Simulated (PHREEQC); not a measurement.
# Acid mine or pickling water: speciation

Synthetic water in mmol/kgw, 25 °C, pH 3.73:

```
constituent  mmol/kgw
-----------  --------
Na               76.2
K               0.388
Ca               19.5
Mg                4.2
Cl               4.68
S(6)             60.8
Sr             0.0263
```

Valence states are taken as typed.

The numbers come from PHREEQC with the Pitzer model, pitzer.dat.

Each row changes one thing in this solution. No solid was allowed to form.

```json
[
 {"case": "as made", "ionic strength (mol/kgw)": "0.209", "MgOH+ (mol/kgw)": "1.15e-11", "SI of Gypsum (CaSO4:2H2O)": "+0.26", "SI of Celestite (SrSO4)": "-0.54"},
 {"case": "Cl from 4.68 to 14 mmol/kgw", "ionic strength (mol/kgw)": "0.214", "MgOH+ (mol/kgw)": "1.14e-11", "SI of Gypsum (CaSO4:2H2O)": "+0.26", "SI of Celestite (SrSO4)": "-0.54"},
 {"case": "Cl from 4.68 to 9.36 mmol/kgw", "ionic strength (mol/kgw)": "0.212", "MgOH+ (mol/kgw)": "1.14e-11", "SI of Gypsum (CaSO4:2H2O)": "+0.26", "SI of Celestite (SrSO4)": "-0.54"}
]
```

Some of these states are supersaturated (in Gypsum, for instance).
